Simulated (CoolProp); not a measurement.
A simple Rankine cycle with isopentane: condensing at 309.15 K, boiler at 1.63 MPa, turbine inlet 455.1 K, turbine efficiency 0.75, pump efficiency 0.7, no recuperator. Each further row changes one setting.

Computed with CoolProp (reference Helmholtz-energy equation of state, Lemmon 2006). It is a short technical equation, of lower accuracy than the large ones.

```tsv
case	thermal efficiency (%)	net work (kJ/kg)	heat in (kJ/kg)	turbine exit temperature (K)	volume ratio over the turbine
as stated	13.3	79.9	601	…	13.3
turbine inlet 475.1 K	…	85.3	653	…	12.9
condensing temperature 301.15 K	…	88.6	619	398.9	17.2
boiler pressure 1.14 MPa	11.7	72.0	615	413.3	8.78
turbine efficiency 0.65	11.4	…	601	408.5	13.5
```

Problem. Fill in the missing entries.

Solution. 
- as stated, turbine exit temperature (K): 403.4
- turbine inlet 475.1 K, thermal efficiency (%): 13.1
- turbine inlet 475.1 K, turbine exit temperature (K): 424.8
- condensing temperature 301.15 K, thermal efficiency (%): 14.3
- turbine efficiency 0.65, net work (kJ/kg): 68.8
